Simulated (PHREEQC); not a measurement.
PHREEQC input (ion-association model, wateq4f.dat):

```
SOLUTION 1
  temp 25
  units mol/kgw
  pH 7 charge
  S(6) 0.314
  Ni 0.3
  Cl 1
  K 1
END
```

Output (species under 1e-12 mol/kgw left out):

```
Initial solution 1.

-----------------------------Solution composition------------------------------

	Elements           Molality       Moles

	Cl                1.000e+00   1.000e+00
	K                 1.000e+00   1.000e+00
	Ni                3.000e-01   3.000e-01
	S(6)              3.140e-01   3.140e-01

----------------------------Description of solution----------------------------

                                       pH  =   2.134      Charge balance
                                       pe  =   4.000
                        Activity of water  =   0.962
                 Ionic strength (mol/kgw)  =   1.337e+00
                       Mass of water (kg)  =   1.000e+00
                 Total alkalinity (eq/kg)  =  -2.800e-02
                       Temperature (°C)  =  25.00
                  Electrical balance (eq)  =  -3.410e-12
 Percent error, 100*(Cat-|An|)/(Cat+|An|)  =  -0.00
                               Iterations  =  10
                                  Total H  = 1.110404e+02
                                  Total O  = 5.676222e+01

----------------------------Distribution of species----------------------------

                                               Log       Log       Log    mole V
   Species          Molality    Activity  Molality  Activity     Gamma  cm³/mol

   H+              9.993e-03   7.349e-03    -2.000    -2.134    -0.133      0.00
   OH-             2.347e-12   1.310e-12   -11.630   -11.883    -0.253     (0)
   H2O             5.551e+01   9.617e-01     1.744    -0.017     0.000     18.07
Cl            1.000e+00
   Cl-             8.106e-01   4.739e-01    -0.091    -0.324    -0.233     (0)
   NiCl2           6.471e-02   8.803e-02    -1.189    -1.055     0.134     (0)
   NiCl+           5.996e-02   5.116e-02    -1.222    -1.291    -0.069     (0)
K             1.000e+00
   K+              9.109e-01   5.325e-01    -0.041    -0.274    -0.233     (0)
   KSO4-           8.914e-02   5.712e-02    -1.050    -1.243    -0.193     (0)
Ni            3.000e-01
   NiSO4           9.403e-02   1.279e-01    -1.027    -0.893     0.134     (0)
   Ni+2            8.110e-02   4.297e-02    -1.091    -1.367    -0.276     (0)
   NiCl2           6.471e-02   8.803e-02    -1.189    -1.055     0.134     (0)
   NiCl+           5.996e-02   5.116e-02    -1.222    -1.291    -0.069     (0)
   Ni(SO4)2-2      1.979e-04   1.049e-04    -3.703    -3.979    -0.276     (0)
   NiOH+           9.098e-10   7.763e-10    -9.041    -9.110    -0.069     (0)
S(6)          3.140e-01
   SO4-2           1.124e-01   1.527e-02    -0.949    -1.816    -0.867     (0)
   NiSO4           9.403e-02   1.279e-01    -1.027    -0.893     0.134     (0)
   KSO4-           8.914e-02   5.712e-02    -1.050    -1.243    -0.193     (0)
   HSO4-           1.801e-02   1.091e-02    -1.745    -1.962    -0.218     (0)
   Ni(SO4)2-2      1.979e-04   1.049e-04    -3.703    -3.979    -0.276     (0)

------------------------------Saturation indices-------------------------------

  Phase               SI** log IAP   log K(298 K,   1 atm)

  Bunsenite        -9.57      2.88   12.45  NiO
  H2(g)           -12.27    -15.42   -3.15  H2
  H2O(g)           -1.53     -0.02    1.51  H2O
  Morenosite       -0.94     -3.30   -2.36  NiSO4:7H2O
  Ni(OH)2          -7.93      2.87   10.80  Ni(OH)2
  Ni4(OH)6SO4     -26.58      5.42   32.00  Ni4(OH)6SO4
  O2(g)           -58.69    -61.58   -2.89  O2
  Retgersite       -1.24     -3.28   -2.04  NiSO4:6H2O

**For a gas, SI = log10(fugacity). Fugacity = pressure * phi / 1 atm.
  For ideal gases, phi = 1.
```

No solid was allowed to form. Ionic strength above about 0.7 mol/kgw puts this run outside the model's range. Rows of some solids may be left out of the saturation table. The pe isn't typed and stays at its default of 4, so the indices of metals, sulfur and redox gases mean little.
